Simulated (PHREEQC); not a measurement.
PHREEQC input (ion-association model, wateq4f.dat):

```
SOLUTION 1
  temp 25
  units mol/kgw
  pH 7 charge
  F 0.0149
  K 0.013
  Si 8.6e-05
END
```

Output (species under 1e-08 mol/kgw left out):

```
Initial solution 1.

-----------------------------Solution composition------------------------------

	Elements           Molality       Moles

	F                 1.490e-02   1.490e-02
	K                 1.300e-02   1.300e-02
	Si                8.600e-05   8.600e-05

----------------------------Description of solution----------------------------

                                       pH  =   4.089      Charge balance
                                       pe  =   4.000
                        Activity of water  =   1.000
                 Ionic strength (mol/kgw)  =   1.318e-02
                       Mass of water (kg)  =   1.000e+00
                 Total alkalinity (eq/kg)  =  -1.900e-03
                       Temperature (°C)  =  25.00
                  Electrical balance (eq)  =  -1.437e-18
 Percent error, 100*(Cat-|An|)/(Cat+|An|)  =  -0.00
                               Iterations  =  14
                                  Total H  = 1.110140e+02
                                  Total O  = 5.550622e+01

----------------------------Distribution of species----------------------------

                                               Log       Log       Log    mole V
   Species          Molality    Activity  Molality  Activity     Gamma  cm³/mol

   H+              9.004e-05   8.142e-05    -4.046    -4.089    -0.044      0.00
   H2O             5.551e+01   9.995e-01     1.744    -0.000     0.000     18.07
F             1.490e-02
   F-              1.285e-02   1.141e-02    -1.891    -1.943    -0.052     (0)
   HF              1.389e-03   1.393e-03    -2.857    -2.856     0.001     (0)
   SiF6-2          8.563e-05   5.440e-05    -4.067    -4.264    -0.197     (0)
   HF2-            6.868e-05   6.097e-05    -4.163    -4.215    -0.052     (0)
   H2F2            5.041e-06   5.056e-06    -5.298    -5.296     0.001     (0)
K             1.300e-02
   K+              1.300e-02   1.155e-02    -1.886    -1.938    -0.052     (0)
Si            8.600e-05
   SiF6-2          8.563e-05   5.440e-05    -4.067    -4.264    -0.197     (0)
   H4SiO4          3.694e-07   3.705e-07    -6.433    -6.431     0.001     (0)

------------------------------Saturation indices-------------------------------

  Phase               SI** log IAP   log K(298 K,   1 atm)

  Chalcedony       -2.88     -6.43   -3.55  SiO2
  Cristobalite     -2.84     -6.43   -3.59  SiO2
  H2(g)           -16.18    -19.33   -3.15  H2
  H2O(g)           -1.51     -0.00    1.51  H2O
  O2(g)           -50.83    -53.72   -2.89  O2
  Quartz           -2.45     -6.43   -3.98  SiO2
  Silicagel        -3.41     -6.43   -3.02  SiO2
  SiO2(a)          -3.72     -6.43   -2.71  SiO2

**For a gas, SI = log10(fugacity). Fugacity = pressure * phi / 1 atm.
  For ideal gases, phi = 1.
```

No solid was allowed to form. Species that the database lacks are ignored. SiF6-2 is the database's only silicon fluoride. Rows of some solids may be left out of the saturation table. The pe isn't typed and stays at its default of 4, so the indices of metals, sulfur and redox gases mean little.
